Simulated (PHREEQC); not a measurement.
PHREEQC input (ion-association model, phreeqc.dat):

```
SOLUTION 1
  temp 25
  units mol/kgw
  pH 7 charge
  S(6) 0.45
  Zn 0.18
  Mn(2) 0.27
END
```

Output:

```
Initial solution 1.

-----------------------------Solution composition------------------------------

	Elements           Molality       Moles

	Mn(2)             2.700e-01   2.700e-01
	S(6)              4.500e-01   4.500e-01
	Zn                1.800e-01   1.800e-01

----------------------------Description of solution----------------------------

                                       pH  =   5.706      Charge balance
                                       pe  =   4.000
    Specific Conductance (µS/cm,  25°C)  = 20742
                        Density (g/cm³)  =   1.06351
                               Volume (L)  =   1.00594
                        Activity of water  =   0.990
                 Ionic strength (mol/kgw)  =   8.548e-01
                       Mass of water (kg)  =   1.000e+00
                 Total alkalinity (eq/kg)  =  -2.864e-14
                       Temperature (°C)  =  25.00
                  Electrical balance (eq)  =  -7.573e-12
 Percent error, 100*(Cat-|An|)/(Cat+|An|)  =  -0.00
                               Iterations  =  10
                                  Total H  = 1.110125e+02
                                  Total O  = 5.730623e+01

----------------------------Distribution of species----------------------------

                                               Log       Log       Log    mole V
   Species          Molality    Activity  Molality  Activity     Gamma  cm³/mol

   H+              2.629e-06   1.966e-06    -5.580    -5.706    -0.126      0.00
   OH-             8.624e-09   5.095e-09    -8.064    -8.293    -0.229     -2.33
   H2O             5.551e+01   9.895e-01     1.744    -0.005     0.000     18.07
H(0)          4.494e-23
   H2              2.247e-23   2.736e-23   -22.648   -22.563     0.085     28.61
Mn(2)         2.700e-01
   Mn+2            1.458e-01   3.129e-02    -0.836    -1.505    -0.668    -16.12
   MnSO4           1.242e-01   1.512e-01    -0.906    -0.820     0.085     22.54
   MnOH+           6.231e-07   4.049e-07    -6.205    -6.393    -0.187     (0)
   Mn(OH)3-        9.736e-20   6.326e-20   -19.012   -19.199    -0.187     (0)
O(0)          0.000e+00
   O2              0.000e+00   0.000e+00   -47.349   -47.263     0.085     30.40
S(6)          4.500e-01
   SO4-2           1.649e-01   2.718e-02    -0.783    -1.566    -0.783     17.88
   MnSO4           1.242e-01   1.512e-01    -0.906    -0.820     0.085     22.54
   ZnSO4           6.333e-02   7.710e-02    -1.198    -1.113     0.085     21.71
   Zn(SO4)2-2      4.877e-02   1.703e-02    -1.312    -1.769    -0.457     -3.41
   HSO4-           6.756e-06   5.194e-06    -5.170    -5.285    -0.114     41.05
Zn            1.800e-01
   Zn+2            6.789e-02   1.210e-02    -1.168    -1.917    -0.749    -24.02
   ZnSO4           6.333e-02   7.710e-02    -1.198    -1.113     0.085     21.71
   Zn(SO4)2-2      4.877e-02   1.703e-02    -1.312    -1.769    -0.457     -3.41
   ZnOH+           8.690e-06   6.681e-06    -5.061    -5.175    -0.114     (0)
   Zn(OH)2         3.171e-08   3.861e-08    -7.499    -7.413     0.085     (0)
   Zn(OH)3-        7.996e-14   6.146e-14   -13.097   -13.211    -0.114     (0)
   Zn(OH)4-2       1.404e-20   4.904e-21   -19.853   -20.309    -0.457     (0)

------------------------------Saturation indices-------------------------------

  Phase               SI** log IAP   log K(298 K,   1 atm)

  H2(g)           -19.46    -22.56   -3.10  H2
  H2O(g)           -1.51     -0.00    1.50  H2O
  Hausmannite     -11.91     49.12   61.03  Mn3O4
  Manganite        -5.73     19.61   25.34  MnOOH
  O2(g)           -44.37    -47.26   -2.89  O2
  Pyrochroite      -5.30      9.90   15.20  Mn(OH)2
  Pyrolusite      -12.07     29.31   41.38  MnO2:H2O
  Zn(OH)2(e)       -2.01      9.49   11.50  Zn(OH)2

**For a gas, SI = log10(fugacity). Fugacity = pressure * phi / 1 atm.
  For ideal gases, phi = 1.
```

No solid was allowed to form. The ionic strength is past about 0.7 mol/kgw, beyond the range of this activity model, so the values are rough. Rows of some solids may be left out of the saturation table. The pe isn't typed and stays at its default of 4, so the indices of metals, sulfur and redox gases mean little. The printed conductance leaves out ions that have no diffusion coefficient in the database.
